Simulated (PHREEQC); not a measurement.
PHREEQC input (ion-association model, phreeqc.dat):

```
SOLUTION 1
  temp 35
  units mol/kgw
  pH 7 charge
  N(5) 0.0738
  Cu(2) 0.0014
  Cl 0.000135
  Fe(3) 4.5e-05
END
```

Output (species under 1e-10 mol/kgw left out):

```
Initial solution 1.

-----------------------------Solution composition------------------------------

	Elements           Molality       Moles

	Cl                1.350e-04   1.350e-04
	Cu(2)             1.400e-03   1.400e-03
	Fe(3)             4.500e-05   4.500e-05
	N(5)              7.380e-02   7.380e-02

----------------------------Description of solution----------------------------

                                       pH  =   1.227      Charge balance
                                       pe  =   4.000
    Specific Conductance (µS/cm,  35°C)  = 31698
                        Density (g/cm³)  =   0.99654
                               Volume (L)  =   1.00823
                        Activity of water  =   0.998
                 Ionic strength (mol/kgw)  =   7.546e-02
                       Mass of water (kg)  =   1.000e+00
                 Total alkalinity (eq/kg)  =  -7.109e-02
                       Temperature (°C)  =  35.00
                  Electrical balance (eq)  =   1.390e-15
 Percent error, 100*(Cat-|An|)/(Cat+|An|)  =   0.00
                               Iterations  =  13
                                  Total H  = 1.110834e+02
                                  Total O  = 5.572762e+01

----------------------------Distribution of species----------------------------

                                               Log       Log       Log    mole V
   Species          Molality    Activity  Molality  Activity     Gamma  cm³/mol

   H+              7.100e-02   5.926e-02    -1.149    -1.227    -0.079      0.00
   H2O             5.551e+01   9.975e-01     1.744    -0.001     0.000     18.12
Cl            1.350e-04
   Cl-             1.346e-04   1.054e-04    -3.871    -3.977    -0.106     18.50
   CuCl+           3.466e-07   2.724e-07    -6.460    -6.565    -0.105     -1.34
   FeCl+2          8.617e-08   3.490e-08    -7.065    -7.457    -0.393     (0)
Cu(2)         1.400e-03
   Cu+2            1.400e-03   5.978e-04    -2.854    -3.223    -0.369    -26.11
   CuCl+           3.466e-07   2.724e-07    -6.460    -6.565    -0.105     -1.34
   CuOH+           1.280e-10   1.006e-10    -9.893    -9.997    -0.105     (0)
Fe(3)         4.500e-05
   Fe+3            4.107e-05   8.067e-06    -4.386    -5.093    -0.707     (0)
   FeOH+2          3.826e-06   1.550e-06    -5.417    -5.810    -0.393     (0)
   FeCl+2          8.617e-08   3.490e-08    -7.065    -7.457    -0.393     (0)
   Fe(OH)2+        1.554e-08   1.247e-08    -7.808    -7.904    -0.096     (0)
   Fe2(OH)2+4      1.734e-09   4.334e-11    -8.761   -10.363    -1.602     (0)
N(5)          7.380e-02
   NO3-            7.380e-02   5.701e-02    -1.132    -1.244    -0.112     30.55

------------------------------Saturation indices-------------------------------

  Phase               SI** log IAP   log K(308 K,   1 atm)

  Fe(OH)3(a)       -6.31     -1.41    4.89  Fe(OH)3
  Goethite         -0.07     -1.41   -1.34  FeOOH
  H2(g)           -10.53    -13.65   -3.12  H2
  H2O(g)           -1.26     -0.00    1.26  H2O
  Hematite          1.92     -2.83   -4.74  Fe2O3
  O2(g)           -59.01    -61.97   -2.96  O2

**For a gas, SI = log10(fugacity). Fugacity = pressure * phi / 1 atm.
  For ideal gases, phi = 1.
```

Precipitation was switched off in this run. Examples of supersaturated solids here: Hematite (slow to form). Others may be too. Species that the database lacks are ignored. Rows of some solids may be left out of the saturation table. The pe isn't typed and stays at its default of 4, so the indices of metals, sulfur and redox gases mean little. Solids whose constants lack an enthalpy keep their 25 °C log K in the table.
